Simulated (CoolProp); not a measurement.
A single-stage vapour-compression cycle with the fluid: evaporating at 305.15 K (dew point), condensing at 328.15 K (bubble point), superheat 0 K, subcooling 0 K, compressor efficiency 0.9, no pressure losses. The same conditions are run with several fluids, on thermodynamics alone (safety and materials aside).

The numbers come from the reference Helmholtz-energy equation of state of each fluid (dimethyl carbonate: Zhou 2011; R113: Marx 1992; n-butane: Bücker 2006; R1234yf: Lemmon 2022; trans-2-butene: Lemmon 2005; n-perfluoropentane: Gao 2022) in CoolProp.

| fluid | cooling COP | pressure ratio | discharge temperature (K) | refrigerating effect (kJ/kg) | volumetric capacity (kJ/m³) |
|---|---|---|---|---|---|
| dimethyl carbonate | 11.3 | 2.78 | 332.4 | 372 | 137 |
| R113 | 10.9 | 2.20 | 328.1 | 128 | 568 |
| n-butane | 10.6 | 1.87 | 328.1 | 295 | 2230 |
| R1234yf | 9.54 | 1.77 | 328.1 | 105 | 4870 |
| trans-2-butene | 10.8 | 1.89 | 328.5 | 318 | 2230 |
| n-perfluoropentane | 9.82 | 2.13 | 328.1 | 64.9 | 875 |

The compression ends wet for: R113; n-butane; R1234yf; n-perfluoropentane.
